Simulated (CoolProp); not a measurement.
A single-stage vapour-compression cycle with the fluid: evaporating at 293.15 K (dew point), condensing at 359.15 K (bubble point), superheat 2 K, subcooling 8 K, compressor efficiency 0.75, no pressure losses. The same conditions are run with several fluids, on thermodynamics alone (safety and materials aside).

The numbers come from the reference Helmholtz-energy equation of state of each fluid (R11: Jacobsen 1992; ammonia: Gao 2020; R1234yf: Lemmon 2022; R123: Younglove 1994; chloromethane (R40): Thol 2014; R245ca: Zhou 2016) in CoolProp.

```
fluid                cooling COP  pressure ratio  discharge temperature (K)  refrigerating effect (kJ/kg)  volumetric capacity (kJ/m³)
-------------------  -----------  --------------  -------------------------  ----------------------------  ---------------------------
R11                         2.76            6.80                      382.5                           131                          673
ammonia                     2.54            5.49                      463.9                           898                         5950
R1234yf                     1.78            4.81                      366.0                          62.8                         2030
R123                        2.62            7.50                      366.4                           114                          555
chloromethane (R40)         2.62            4.98                      430.6                           283                         3200
R245ca                      2.51            8.08                      359.2                           126                          587
```

The compression ends wet for: R245ca.
